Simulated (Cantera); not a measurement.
What does this Cantera script print?

```python
import numpy as np
import cantera as ct

gas_names = [...]  # 47 gases of nasa_gas.yaml made of Cl, H, N, O, Si
cond_names = """
    H2O(s) H2O(L) NH4CL(a) NH4CL(b) Si(cr) Si(L) SiO2(Lqz) SiO2(hqz) SiO2(L) Si2N2O(s) Si3N4(a)
""".split()


# ... load() reads the species with a 1 bar reference pressure and builds the phases ...
atoms = {
    'SiH2Cl2': {'Si': 1, 'H': 2, 'CL': 2},
    'N2O': {'N': 2, 'O': 1},
}
top_T = {'Si2N2O(s)': 2100, 'Si3N4(a)': 2400}  # K; cautious upper limits of use, not melting points


# ... equilibrate(T, P, feed) seeds the gas with the atoms and calls Mixture.equilibrate('TP', solver="vcs", rtol=1e-11, max_steps=5000) ...
results = []
feed = {'SiH2Cl2': 1, 'N2O': 0.48}  # mol
for P in [5, 21, 85, 350, 1400, 5900, 24000, 100000]:
    for T in [673, 773, 873, 973, 1073, 1173, 1273, 1373, 1473, 1573, 1673, 1773, 1873, 1973]:
        mix = equilibrate(T, P, feed)
        results.append((T, P, feed, dict(zip(mix.species_names, mix.species_moles))))

for T, P, feed, n in results:
    print(f"{T:7g} {P:10.4g}  " + (" + ".join(c for c in cond_names if n.get(c, 0) > 1e-12) or "gas only"))
```

Result:

```
    673          5  SiO2(Lqz) + Si2N2O(s)
    773          5  SiO2(Lqz) + Si2N2O(s)
    873          5  SiO2(hqz) + Si2N2O(s)
    973          5  SiO2(hqz) + Si2N2O(s)
   1073          5  SiO2(hqz) + Si2N2O(s)
   1173          5  SiO2(hqz) + Si2N2O(s)
   1273          5  SiO2(hqz) + Si2N2O(s)
   1373          5  SiO2(hqz) + Si2N2O(s)
   1473          5  gas only
   1573          5  gas only
   1673          5  gas only
   1773          5  gas only
   1873          5  gas only
   1973          5  gas only
    673         21  SiO2(Lqz) + Si2N2O(s)
    773         21  SiO2(Lqz) + Si2N2O(s)
    873         21  SiO2(hqz) + Si2N2O(s)
    973         21  SiO2(hqz) + Si2N2O(s)
   1073         21  SiO2(hqz) + Si2N2O(s)
   1173         21  SiO2(hqz) + Si2N2O(s)
   1273         21  SiO2(hqz) + Si2N2O(s)
   1373         21  SiO2(hqz) + Si2N2O(s)
   1473         21  Si2N2O(s)
   1573         21  gas only
   1673         21  gas only
   1773         21  gas only
   1873         21  gas only
   1973         21  gas only
    673         85  SiO2(Lqz) + Si2N2O(s)
    773         85  SiO2(Lqz) + Si2N2O(s)
    873         85  SiO2(hqz) + Si2N2O(s)
    973         85  SiO2(hqz) + Si2N2O(s)
   1073         85  SiO2(hqz) + Si2N2O(s)
   1173         85  SiO2(hqz) + Si2N2O(s)
   1273         85  SiO2(hqz) + Si2N2O(s)
   1373         85  SiO2(hqz) + Si2N2O(s)
   1473         85  SiO2(hqz) + Si2N2O(s)
   1573         85  Si2N2O(s)
   1673         85  gas only
   1773         85  gas only
   1873         85  gas only
   1973         85  gas only
    673        350  SiO2(Lqz) + Si2N2O(s)
    773        350  SiO2(Lqz) + Si2N2O(s)
    873        350  SiO2(hqz) + Si2N2O(s)
    973        350  SiO2(hqz) + Si2N2O(s)
   1073        350  SiO2(hqz) + Si2N2O(s)
   1173        350  SiO2(hqz) + Si2N2O(s)
   1273        350  SiO2(hqz) + Si2N2O(s)
   1373        350  SiO2(hqz) + Si2N2O(s)
   1473        350  SiO2(hqz) + Si2N2O(s)
   1573        350  SiO2(hqz) + Si2N2O(s)
   1673        350  gas only
   1773        350  gas only
   1873        350  gas only
   1973        350  gas only
    673       1400  SiO2(Lqz) + Si2N2O(s)
    773       1400  SiO2(Lqz) + Si2N2O(s)
    873       1400  SiO2(hqz) + Si2N2O(s)
    973       1400  SiO2(hqz) + Si2N2O(s)
   1073       1400  SiO2(hqz) + Si2N2O(s)
   1173       1400  SiO2(hqz) + Si2N2O(s)
   1273       1400  SiO2(hqz) + Si2N2O(s)
   1373       1400  SiO2(hqz) + Si2N2O(s)
   1473       1400  SiO2(hqz) + Si2N2O(s)
   1573       1400  SiO2(hqz) + Si2N2O(s)
   1673       1400  SiO2(hqz) + Si2N2O(s)
   1773       1400  gas only
   1873       1400  gas only
   1973       1400  gas only
    673       5900  SiO2(Lqz) + Si2N2O(s)
    773       5900  SiO2(Lqz) + Si2N2O(s)
    873       5900  SiO2(hqz) + Si2N2O(s)
    973       5900  SiO2(hqz) + Si2N2O(s)
   1073       5900  SiO2(hqz) + Si2N2O(s)
   1173       5900  SiO2(hqz) + Si2N2O(s)
   1273       5900  SiO2(hqz) + Si2N2O(s)
   1373       5900  SiO2(hqz) + Si2N2O(s)
   1473       5900  SiO2(hqz) + Si2N2O(s)
   1573       5900  SiO2(hqz) + Si2N2O(s)
   1673       5900  SiO2(hqz) + Si2N2O(s)
   1773       5900  SiO2(L) + Si2N2O(s)
   1873       5900  gas only
   1973       5900  gas only
    673    2.4e+04  SiO2(Lqz) + Si2N2O(s)
    773    2.4e+04  SiO2(Lqz) + Si2N2O(s)
    873    2.4e+04  SiO2(hqz) + Si2N2O(s)
    973    2.4e+04  SiO2(hqz) + Si2N2O(s)
   1073    2.4e+04  SiO2(hqz) + Si2N2O(s)
   1173    2.4e+04  SiO2(hqz) + Si2N2O(s)
   1273    2.4e+04  SiO2(hqz) + Si2N2O(s)
   1373    2.4e+04  SiO2(hqz) + Si2N2O(s)
   1473    2.4e+04  SiO2(hqz) + Si2N2O(s)
   1573    2.4e+04  SiO2(hqz) + Si2N2O(s)
   1673    2.4e+04  SiO2(hqz) + Si2N2O(s)
   1773    2.4e+04  SiO2(L) + Si2N2O(s)
   1873    2.4e+04  SiO2(L) + Si2N2O(s)
   1973    2.4e+04  gas only
    673      1e+05  SiO2(Lqz) + Si2N2O(s)
    773      1e+05  SiO2(Lqz) + Si2N2O(s)
    873      1e+05  SiO2(hqz) + Si2N2O(s)
    973      1e+05  SiO2(hqz) + Si2N2O(s)
   1073      1e+05  SiO2(hqz) + Si2N2O(s)
   1173      1e+05  SiO2(hqz) + Si2N2O(s)
   1273      1e+05  SiO2(hqz) + Si2N2O(s)
   1373      1e+05  SiO2(hqz) + Si2N2O(s)
   1473      1e+05  SiO2(hqz) + Si2N2O(s)
   1573      1e+05  SiO2(hqz) + Si2N2O(s)
   1673      1e+05  SiO2(hqz) + Si2N2O(s)
   1773      1e+05  SiO2(L) + Si2N2O(s)
   1873      1e+05  SiO2(L) + Si2N2O(s)
   1973      1e+05  SiO2(L) + Si2N2O(s)
```

Cantera equilibrium calculation (NASA polynomials, part measured and part estimated; ideal gas, pure solids and liquids). Mutual solubility and eutectic melting of coexisting phases are not modelled. The tables' values for SiCl3 are old estimates. The tables hold silica as quartz up to 1696 K and as liquid above; real silica turns to tridymite and cristobalite and melts near 1996 K.
